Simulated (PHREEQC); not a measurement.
Part of a PHREEQC output (ion-association model, wateq4f.dat) (species under 1e-09 mol/kgw left out):

```
Initial solution 1.

-----------------------------Solution composition------------------------------

	Elements           Molality       Moles

	C(4)              4.800e-02   4.800e-02
	N(-3)             4.800e-02   4.800e-02

----------------------------Description of solution----------------------------

                                       pH  =   7.761      Charge balance
                                       pe  =   4.000
                        Activity of water  =   0.998
                 Ionic strength (mol/kgw)  =   4.695e-02
                       Mass of water (kg)  =   1.000e+00
                 Total alkalinity (eq/kg)  =   4.800e-02
                       Total CO2 (mol/kg)  =   4.800e-02
                       Temperature (°C)  =  25.00
                  Electrical balance (eq)  =  -1.610e-16
 Percent error, 100*(Cat-|An|)/(Cat+|An|)  =  -0.00
                               Iterations  =   5
                                  Total H  = 1.112495e+02
                                  Total O  = 5.564873e+01

----------------------------Distribution of species----------------------------

                                               Log       Log       Log    mole V
   Species          Molality    Activity  Molality  Activity     Gamma  cm³/mol

   OH-             7.074e-07   5.770e-07    -6.150    -6.239    -0.088     (0)
   H+              2.023e-08   1.732e-08    -7.694    -7.761    -0.067      0.00
   H2O             5.551e+01   9.984e-01     1.744    -0.001     0.000     18.07
C(4)          4.800e-02
   HCO3-           4.630e-02   3.852e-02    -1.334    -1.414    -0.080     (0)
   CO2             1.486e-03   1.503e-03    -2.828    -2.823     0.005     (0)
   CO3-2           2.176e-04   1.043e-04    -3.662    -3.982    -0.319     (0)
N(-3)         4.800e-02
   NH4+            4.673e-02   3.854e-02    -1.330    -1.414    -0.084     (0)
   NH3             1.268e-03   1.268e-03    -2.897    -2.897     0.000     (0)

------------------------------Saturation indices-------------------------------

  Phase               SI** log IAP   log K(298 K,   1 atm)

  CO2(g)           -1.36     -2.82   -1.47  CO2
  H2(g)           -23.52    -26.67   -3.15  H2
  H2O(g)           -1.51     -0.00    1.51  H2O
  NH3(g)           -4.67     -2.90    1.77  NH3
  O2(g)           -36.14    -39.04   -2.89  O2

**For a gas, SI = log10(fugacity). Fugacity = pressure * phi / 1 atm.
  For ideal gases, phi = 1.
```

Problem. What share of the N does its main species hold, and what mean charge does dissolved N carry?

Solution. NH4+ holds 97 % of the N; over all its species the charge per N is 0.97.

Precipitation was switched off in this run. Carbamate, which ammonia and carbonate form, is missing from the database. Rows of some solids may be left out of the saturation table. The pe isn't typed and stays at its default of 4, so the indices of metals, sulfur and redox gases mean little.
